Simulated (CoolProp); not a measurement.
The fluid at 284.36 K and 0.184 MPa is compressed adiabatically to 0.846 MPa with isentropic efficiency 0.75. The same conditions are run with several fluids, on thermodynamics alone (safety and materials aside).

The numbers come from the reference Helmholtz-energy equation of state of each fluid (dimethyl ether: Wu 2011; fluoroethane (R161): Wu 2012; CF4 (R14): Platzer 1990; R410A: Lemmon 2003; R1234yf: Lemmon 2022) in CoolProp. The equations of Platzer and Polt are older, rougher fits. Blends and air are pseudo-pure fits.

```csv
fluid,work (kJ/kg),final temperature (K),final density (kg/m³)
dimethyl ether,108,?,14.1
fluoroethane (R161),106,?,14.1
CF4 (R14),60.0,?,24.6
R410A,71.0,?,20.9
R1234yf,?,?,?
```

What belongs in the gaps?


- dimethyl ether, final temperature (K): 363.1
- fluoroethane (R161), final temperature (K): 370.6
- CF4 (R14), final temperature (K): 368.2
- R410A, final temperature (K): 372.6
- R1234yf, work (kJ/kg): 41.2
- R1234yf, final temperature (K): 337.9
- R1234yf, final density (kg/m³): 39.5
